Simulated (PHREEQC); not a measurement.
PHREEQC input (ion-association model, phreeqc.dat):

```
SOLUTION 1
  temp 25
  units mol/kgw
  pH 7 charge
  N(5) 0.0565
  Pb 0.0023
  K 0.051
  Cu(2) 0.00045
END
```

Output (species under 1e-12 mol/kgw left out):

```
Initial solution 1.

-----------------------------Solution composition------------------------------

	Elements           Molality       Moles

	Cu(2)             4.500e-04   4.500e-04
	K                 5.100e-02   5.100e-02
	N(5)              5.650e-02   5.650e-02
	Pb                2.300e-03   2.300e-03

----------------------------Description of solution----------------------------

                                       pH  =   5.332      Charge balance
                                       pe  =   4.000
    Specific Conductance (µS/cm,  25°C)  = 6900
                        Density (g/cm³)  =   1.00094
                               Volume (L)  =   1.00506
                        Activity of water  =   0.998
                 Ionic strength (mol/kgw)  =   5.805e-02
                       Mass of water (kg)  =   1.000e+00
                 Total alkalinity (eq/kg)  =   5.843e-16
                       Temperature (°C)  =  25.00
                  Electrical balance (eq)  =   3.483e-15
 Percent error, 100*(Cat-|An|)/(Cat+|An|)  =   0.00
                               Iterations  =   9
                                  Total H  = 1.110124e+02
                                  Total O  = 5.567572e+01

----------------------------Distribution of species----------------------------

                                               Log       Log       Log    mole V
   Species          Molality    Activity  Molality  Activity     Gamma  cm³/mol

   H+              5.491e-06   4.655e-06    -5.260    -5.332    -0.072      0.00
   OH-             2.709e-09   2.170e-09    -8.567    -8.663    -0.096     -3.85
   H2O             5.551e+01   9.981e-01     1.744    -0.001     0.000     18.07
Cu(2)         4.500e-04
   Cu+2            4.488e-04   2.084e-04    -3.348    -3.681    -0.333    -26.09
   CuOH+           5.540e-07   4.468e-07    -6.257    -6.350    -0.093     (0)
   Cu2(OH)2+2      2.004e-07   8.736e-08    -6.698    -7.059    -0.361     (0)
   Cu(OH)2         1.975e-07   2.002e-07    -6.704    -6.699     0.006     (0)
K             5.100e-02
   K+              5.100e-02   4.095e-02    -1.292    -1.388    -0.095      9.18
N(5)          5.650e-02
   NO3-            5.590e-02   4.448e-02    -1.253    -1.352    -0.099     29.69
   PbNO3+          5.988e-04   4.866e-04    -3.223    -3.313    -0.090     (0)
Pb            2.300e-03
   Pb+2            1.697e-03   7.397e-04    -2.770    -3.131    -0.361    -14.99
   PbNO3+          5.988e-04   4.866e-04    -3.223    -3.313    -0.090     (0)
   PbOH+           3.806e-06   3.093e-06    -5.420    -5.510    -0.090     (0)
   Pb2OH+3         3.316e-07   5.121e-08    -6.479    -7.291    -0.811     (0)
   Pb(OH)2         2.546e-10   2.580e-10    -9.594    -9.588     0.006     (0)
   Pb3(OH)4+2      2.588e-12   1.128e-12   -11.587   -11.948    -0.361     (0)

------------------------------Saturation indices-------------------------------

  Phase               SI** log IAP   log K(298 K,   1 atm)

  H2(g)           -18.71    -21.81   -3.10  H2
  H2O(g)           -1.50     -0.00    1.50  H2O
  O2(g)           -45.86    -48.75   -2.89  O2
  Pb(OH)2          -0.62      7.53    8.15  Pb(OH)2

**For a gas, SI = log10(fugacity). Fugacity = pressure * phi / 1 atm.
  For ideal gases, phi = 1.
```

Precipitation was switched off in this run. Rows of some solids may be left out of the saturation table. The pe isn't typed and stays at its default of 4, so the indices of metals, sulfur and redox gases mean little.
